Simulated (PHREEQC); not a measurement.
Predominance of Ag at 10 °C: total Ag 0.0008 mol/kgw, S(6) 0.0061, in an inert sodium salt; pH is set by adding NaOH or an inert acid, and the ionic strength runs from 0.022 to 0.15 mol/kgw over the map. No CO2 enters from the air. The second axis is pe, inside the stability field of water, with full redox equilibrium. The run lets Ag2O, Ag2SO4, Acanthite, AgMetal precipitate or redissolve, and no other solid.  Each point names the form that holds most of the Ag.

All values are PHREEQC results (ion-association model, wateq4f.dat), not measurements.

Which form predominates at each of these points? (1) pH 9, pe 9.5 (Eh 0.53 V); (2) pH 1, pe 18.5 (Eh 1.04 V); (3) pH 1, pe 3.5 (Eh 0.20 V); (4) pH 2, pe 14 (Eh 0.79 V); (5) pH 4, pe 5 (Eh 0.28 V); (6) pH 3, pe -1 (Eh -0.06 V).

(1) AgMetal (solid); (2) Ag+; (3) Acanthite (solid); (4) Ag+; (5) AgMetal (solid); (6) Acanthite (solid).

Phases and species missing from the database can't appear, and slow reactions may keep a real system off this map. Away from 25 °C the constants follow the database's enthalpies or fits; those with neither stay at their 25 °C values.
